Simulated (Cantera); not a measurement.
A closed system holds: 1 mol SiC, a varied amount of H₂O, 5.3 mol H₂, 0.13 mol CO₂, equilibrated at 94.0 Pa.

Method: chemical equilibrium by Gibbs-energy minimisation in Cantera with the NASA 1993 tables (ideal gas, pure condensed phases). Candidate condensed phases: C, C₆H₆, C₇H₈, C₈H₁₈, H₂O, Si, SiC, SiO₂; 123 gas species. Mutual solubility and eutectic melting of coexisting phases are not modelled. The tables hold silica as quartz up to 1696 K and as liquid above; real silica turns to tridymite and cristobalite and melts near 1996 K. Equilibrium is a limit: real reactors are often held back by kinetics, nucleation or transport.

Stable condensed phases, one row left out:

```
T in °C \ n(H₂O) in mol
         0.46 0.71 0.96  1.2  1.5  1.7    2  2.2  2.5
   1950     A    A    B    B    B    B    B    B    B
   1875     A    A    A    B    B    B    B    B    B
   1800     A    A    A    A    B    B    B    B    B
   1725     A    A    A    A    A    B    B    B    B
   1575     A    A    A    A    A    A    B    B    C
   1500     A    A    A    A    A    A    C    C    C
   1425     A    A    A    A    A    A    C    C    C
   1350     A    A    A    A    A    A    C    C    C
   1275     A    A    A    A    A    A    C    C    C
   1200     A    A    A    A    A    A    C    C    C
   1125     D    D    D    D    D    D    D    D    D
```

A: SiC; B: gas only; C: SiO₂; D: SiC + SiO₂.

**Question.** Give the row for 1650 °C.

**Answer.** 0.46: SiC; 0.71: SiC; 0.96: SiC; 1.2: SiC; 1.5: SiC; 1.7: SiC; 2: gas only; 2.2: gas only; 2.5: gas only.
